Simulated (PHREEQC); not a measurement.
Part of a PHREEQC output (ion-association model, phreeqc.dat) (species under 1e-09 mol/kgw left out):

```
Initial solution 1.

-----------------------------Solution composition------------------------------

	Elements           Molality       Moles

	N(-3)             1.200e-02   1.200e-02
	S(-2)             1.200e-02   1.200e-02

----------------------------Description of solution----------------------------

                                       pH  =   8.205      Charge balance
                                       pe  =   4.000
    Specific Conductance (µS/cm,  20°C)  = 1305
                        Density (g/cm³)  =   0.99834
                               Volume (L)  =   1.00227
                        Activity of water  =   1.000
                 Ionic strength (mol/kgw)  =   1.136e-02
                       Mass of water (kg)  =   1.000e+00
                 Total alkalinity (eq/kg)  =   1.200e-02
                       Temperature (°C)  =  20.00
                  Electrical balance (eq)  =  -1.346e-11
 Percent error, 100*(Cat-|An|)/(Cat+|An|)  =  -0.00
                               Iterations  =   5
                                  Total H  = 1.110724e+02
                                  Total O  = 5.550622e+01

----------------------------Distribution of species----------------------------

                                               Log       Log       Log    mole V
   Species          Molality    Activity  Molality  Activity     Gamma  cm³/mol

   OH-             1.226e-06   1.098e-06    -5.911    -5.959    -0.048     -4.25
   H+              6.849e-09   6.232e-09    -8.164    -8.205    -0.041      0.00
   H2O             5.551e+01   9.996e-01     1.744    -0.000     0.000     18.05
N(-3)         1.200e-02
   NH4+            1.135e-02   1.013e-02    -1.945    -1.994    -0.050     17.85
   NH3             6.450e-04   6.467e-04    -3.190    -3.189     0.001     24.19
S(-2)         1.200e-02
   HS-             1.135e-02   1.016e-02    -1.945    -1.993    -0.048     20.42
   H2S             6.464e-04   6.481e-04    -3.189    -3.188     0.001     37.14
   S-2             2.122e-07   1.391e-07    -6.673    -6.857    -0.184     (0)

------------------------------Saturation indices-------------------------------

  Phase               SI** log IAP   log K(293 K,   1 atm)

  H2(g)           -24.45    -27.54   -3.09  H2
  H2O(g)           -1.63     -0.00    1.63  H2O
  H2S(g)           -2.19    -10.20   -8.00  H2S
  NH3(g)           -5.09     -3.19    1.90  NH3
  O2(g)           -36.09    -38.94   -2.85  O2
  Sulfur           16.22     21.22    5.00  S

**For a gas, SI = log10(fugacity). Fugacity = pressure * phi / 1 atm.
  For ideal gases, phi = 1.
```

What share of the N does its main species hold, and what mean charge does dissolved N carry?

NH4+ holds 95 % of the N; over all its species the charge per N is 0.95.

No solid was allowed to form. Species that the database lacks are ignored. Rows of some solids may be left out of the saturation table. The pe isn't typed and stays at its default of 4, so the indices of metals, sulfur and redox gases mean little.
